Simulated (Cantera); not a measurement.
Charge: 1 mol Pb, a varied amount of NH3, 5.4 mol CO, at 1.70 bar.

Points: T (K) = 1123, 1223, 1323, 1423, 1523, 1623, 1723, 1823, 1923; n(NH3) (mol) = 0.39, 0.65, 0.9, 1.2, 1.4, 1.7, 1.9.

Cantera's Mixture.equilibrate('TP', solver="vcs", rtol=1e-11, max_steps=5000) on the NASA tables stopped like this:

```
ERROR: FAILURE its = 5001!

*******************************************************************************
CanteraError thrown by MultiPhase::equilibrate:
VCS solver failed. Return code: -1
*******************************************************************************
```

Question: What got this run through?

Answer: One answer among several that fit: The failure is numerical, not chemical. The same input converged with solver="gibbs", rtol=1e-10, max_steps=50000, and the result passed a check of the equilibrium conditions:
```
   1123       0.39  C(gr) + Pb(L)
   1123       0.65  C(gr) + Pb(L)
   1123        0.9  C(gr) + Pb(L)
   1123        1.2  C(gr) + Pb(L)
   1123        1.4  C(gr) + Pb(L)
   1123        1.7  C(gr) + Pb(L)
   1123        1.9  C(gr) + Pb(L)
   1223       0.39  C(gr) + Pb(L)
   1223       0.65  C(gr) + Pb(L)
   1223        0.9  C(gr) + Pb(L)
   1223        1.2  C(gr) + Pb(L)
   1223        1.4  C(gr) + Pb(L)
   1223        1.7  C(gr) + Pb(L)
   1223        1.9  C(gr) + Pb(L)
   1323       0.39  C(gr) + Pb(L)
   1323       0.65  C(gr) + Pb(L)
   1323        0.9  C(gr) + Pb(L)
   1323        1.2  C(gr) + Pb(L)
   1323        1.4  C(gr) + Pb(L)
   1323        1.7  C(gr) + Pb(L)
   1323        1.9  C(gr) + Pb(L)
   1423       0.39  C(gr) + Pb(L)
   1423       0.65  C(gr) + Pb(L)
   1423        0.9  C(gr) + Pb(L)
   1423        1.2  C(gr) + Pb(L)
   1423        1.4  C(gr) + Pb(L)
   1423        1.7  C(gr) + Pb(L)
   1423        1.9  C(gr) + Pb(L)
   1523       0.39  C(gr) + Pb(L)
   1523       0.65  C(gr) + Pb(L)
   1523        0.9  C(gr) + Pb(L)
   1523        1.2  C(gr) + Pb(L)
   1523        1.4  C(gr) + Pb(L)
   1523        1.7  C(gr) + Pb(L)
   1523        1.9  C(gr) + Pb(L)
   1623       0.39  C(gr) + Pb(L)
   1623       0.65  C(gr) + Pb(L)
   1623        0.9  C(gr) + Pb(L)
   1623        1.2  Pb(L)
   1623        1.4  Pb(L)
   1623        1.7  Pb(L)
   1623        1.9  Pb(L)
   1723       0.39  Pb(L)
   1723       0.65  Pb(L)
   1723        0.9  Pb(L)
   1723        1.2  Pb(L)
   1723        1.4  Pb(L)
   1723        1.7  Pb(L)
   1723        1.9  Pb(L)
   1823       0.39  gas only
   1823       0.65  gas only
   1823        0.9  gas only
   1823        1.2  gas only
   1823        1.4  gas only
   1823        1.7  gas only
   1823        1.9  gas only
   1923       0.39  gas only
   1923       0.65  gas only
   1923        0.9  gas only
   1923        1.2  gas only
   1923        1.4  gas only
   1923        1.7  gas only
   1923        1.9  gas only
```

The gas is ideal and each condensed phase is pure.
